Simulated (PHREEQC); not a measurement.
Part of a PHREEQC output (ion-association model, wateq4f.dat) (species under 1e-09 mol/kgw left out):

```
Initial solution 1.

-----------------------------Solution composition------------------------------

	Elements           Molality       Moles

	Fe(3)             1.300e-03   1.300e-03
	K                 1.522e-01   1.522e-01
	N(5)              3.900e-03   3.900e-03
	P                 1.500e-01   1.500e-01

----------------------------Description of solution----------------------------

                                       pH  =   4.951      Charge balance
                                       pe  =   4.000
                        Activity of water  =   0.995
                 Ionic strength (mol/kgw)  =   1.574e-01
                       Mass of water (kg)  =   1.000e+00
                 Total alkalinity (eq/kg)  =  -4.000e-04
                       Temperature (°C)  =  20.00
                  Electrical balance (eq)  =  -3.421e-14
 Percent error, 100*(Cat-|An|)/(Cat+|An|)  =  -0.00
                               Iterations  =  10
                                  Total H  = 1.113109e+02
                                  Total O  = 5.611827e+01

----------------------------Distribution of species----------------------------

                                               Log       Log       Log    mole V
   Species          Molality    Activity  Molality  Activity     Gamma  cm³/mol

   H+              1.384e-05   1.119e-05    -4.859    -4.951    -0.092      0.00
   H2O             5.551e+01   9.948e-01     1.744    -0.002     0.000     18.05
Fe(3)         1.300e-03
   FeH2PO4+2       1.111e-03   3.751e-04    -2.954    -3.426    -0.472     (0)
   Fe(OH)2+        1.690e-04   1.288e-04    -3.772    -3.890    -0.118     (0)
   FeOH+2          1.626e-05   5.305e-06    -4.789    -5.275    -0.486     (0)
   FeHPO4+         2.244e-06   1.714e-06    -5.649    -5.766    -0.117     (0)
   Fe(OH)3         1.140e-06   1.182e-06    -5.943    -5.927     0.016     (0)
   Fe+3            8.469e-08   1.246e-08    -7.072    -7.904    -0.832     (0)
   Fe2(OH)2+4      7.711e-08   9.345e-10    -7.113    -9.029    -1.917     (0)
   Fe3(OH)4+5      3.971e-08   4.021e-11    -7.401   -10.396    -2.995     (0)
K             1.522e-01
   K+              1.520e-01   1.113e-01    -0.818    -0.954    -0.136     (0)
   KHPO4-          1.717e-04   1.309e-04    -3.765    -3.883    -0.118     (0)
N(5)          3.900e-03
   NO3-            3.900e-03   2.797e-03    -2.409    -2.553    -0.144     (0)
P             1.500e-01
   H2PO4-          1.467e-01   1.118e-01    -0.834    -0.951    -0.118     (0)
   HPO4-2          1.849e-03   6.032e-04    -2.733    -3.220    -0.486     (0)
   FeH2PO4+2       1.111e-03   3.751e-04    -2.954    -3.426    -0.472     (0)
   KHPO4-          1.717e-04   1.309e-04    -3.765    -3.883    -0.118     (0)
   H3PO4           1.672e-04   1.733e-04    -3.777    -3.761     0.016     (0)
   FeHPO4+         2.244e-06   1.714e-06    -5.649    -5.766    -0.117     (0)

------------------------------Saturation indices-------------------------------

  Phase               SI** log IAP   log K(293 K,   1 atm)

  Fe(OH)3(a)        2.05      6.94    4.89  Fe(OH)3
  Goethite          7.76      6.95   -0.82  FeOOH
  H2(g)           -17.90    -21.03   -3.13  H2
  H2O(g)           -1.64     -0.00    1.64  H2O
  Hematite         17.51     13.89   -3.62  Fe2O3
  Maghemite         7.51     13.89    6.39  Fe2O3
  O2(g)           -49.11    -51.96   -2.85  O2
  Strengite         7.81    -18.57  -26.37  FePO4:2H2O

**For a gas, SI = log10(fugacity). Fugacity = pressure * phi / 1 atm.
  For ideal gases, phi = 1.
```

Q: What share of the P does its main species hold, and what mean charge does dissolved P carry?

A: H2PO4- holds 98 % of the P; over all its species the charge per P is -0.99.

No solid was allowed to form. Saturation is exceeded, for instance for Strengite, Fe(OH)3(a); the values hold only as long as no solid forms. H3PO4, which wateq4f.dat lacks, is added to it with the constant of phreeqc.dat. Rows of some solids may be left out of the saturation table. The pe isn't typed and stays at its default of 4, so the indices of metals, sulfur and redox gases mean little.
